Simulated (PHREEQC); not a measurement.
Consider water at 20 °C with 0.0066 mol/kgw K2HPO4 and 0.00022 mol/kgw H3AsO4. Closed to the air; pH follows from the charge balance.

Model: ion-association model, wateq4f.dat, run in PHREEQC.

Each row changes one thing in this solution. No solid was allowed to form.

| case | pH | ionic strength (mol/kgw) | HPO4-2 (mol/kgw) | H2PO4- (mol/kgw) | HAsO4-2 (mol/kgw) | KHPO4- (mol/kgw) |
|---|---|---|---|---|---|---|
| as made | 8.20 | 0.0194 | 0.00608 | 0.000429 | 0.000207 | 9.08e-5 |
| 0.00021 mol/kgw Na2SeO3 added | 8.32 | 0.0200 | 0.00618 | 0.000328 | 0.000210 | 9.16e-5 |
| K2HPO4 replaced by KH2PO4 at the same molality | 3.94 | 0.00673 | 4.38e-6 | 0.00650 | 1.63e-7 | 4.01e-8 |
| temperature from 20 to 85 °C | 8.01 | 0.0194 | 0.00605 | 0.000463 | 0.000205 | 8.41e-5 |
| diluted 10-fold with water | 8.30 | 0.00195 | 0.000615 | 4.42e-5 | 2.07e-5 | 1.30e-6 |
| H3AsO4 from 0.00022 to 0.000198 mol/kgw | 8.24 | 0.0194 | 0.00612 | 0.000388 | 0.000187 | 9.14e-5 |
| 0.00064 mol/kgw Na2CO3 added | 9.68 | 0.0213 | 0.00646 | 1.49e-5 | 0.000216 | 9.44e-5 |

H3PO4, which wateq4f.dat lacks, is added to it with the constant of phreeqc.dat. Constants without temperature data keep their 25 °C values here.
